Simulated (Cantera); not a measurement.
A freely propagating, adiabatic, planar premixed flame of 6.80 % C₂H₄, 16.3 % O₂, 76.9 % N₂, equivalence ratio 1.2, unburnt at 550 K and 360000 Pa; mixture-averaged transport, grid criteria slope 0.08 and curve 0.16, no radiation.

Computed with Cantera and GRI-Mech 3.0 (53 species, 325 reactions). GRI-Mech 3.0 was tuned for natural gas; its chemistry of ethylene as a main component is partial and can be far from experiment. Burning velocities carry a grid error of a few per cent, more on coarse grids.

x: mole fraction of selected species; z is measured from the peak of heat release.

```csv
z (mm),T (K),u (m/s),x C₂H₄,x O₂,x CH₂,x NO₂,x CO,x N₂O
-0.248,550,1.40,0.0680,0.163,<1e-8,<1e-8,2.62e-6,<1e-8
-0.165,551,1.40,0.0679,0.163,<1e-8,<1e-8,2.79e-5,<1e-8
-0.124,554,1.41,0.0677,0.162,<1e-8,<1e-8,0.000174,<1e-8
-0.0825,577,1.48,0.0670,0.160,<1e-8,5.28e-8,0.00118,<1e-8
-0.0413,843,2.19,0.0568,0.138,1.90e-7,4.10e-7,0.0153,<1e-8
-0.0206,1234,3.27,0.0365,0.103,8.45e-6,1.97e-7,0.0405,2.21e-8
0,1630,4.39,0.0131,0.0625,5.35e-5,3.95e-8,0.0706,5.85e-8
0.0206,1883,5.11,0.00210,0.0338,8.91e-5,<1e-8,0.0872,1.01e-7
0.0413,1999,5.42,?,?,?,<1e-8,0.0877,?
0.0825,2069,5.58,2.50e-7,0.00762,7.64e-7,<1e-8,0.0763,1.47e-7
0.165,2127,5.70,<1e-8,0.00393,<1e-8,<1e-8,0.0670,1.21e-7
0.330,2184,5.83,<1e-8,0.00230,<1e-8,<1e-8,0.0642,9.80e-8
0.660,2232,5.94,<1e-8,?,<1e-8,<1e-8,0.0632,?
```

Problem. Complete the blanks.

Solution. 
- 0.0413, x C₂H₄: 0.000151
- 0.0413, x O₂: 0.0182
- 0.0413, x CH₂: 3.79e-5
- 0.0413, x N₂O: 1.34e-7
- 0.660, x O₂: 0.00115
- 0.660, x N₂O: 7.42e-8
